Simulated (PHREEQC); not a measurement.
Synthetic water in mg/kgw, 20 °C, pH 2.08, pe 10.7: Na 307; K 0.739; Ca 125; Mg 118; Cl 292; S(6) as SO4 1810; N(5) as NO3 1.7; Al 0.251.

Na is adjusted to close the charge balance.
Valence states are taken as typed.

Equilibrium calculation in PHREEQC: ion-association model, phreeqc.dat.

### Question
Give the saturation index SI = log(IAP/K) of Gypsum (CaSO4:2H2O), Halite (NaCl), before anything precipitates. Which could form?

### Answer
Gypsum -0.70; Halite -5.64. All of them are undersaturated. (pH 2.08.)

A positive SI says that a solid can form, not how fast.
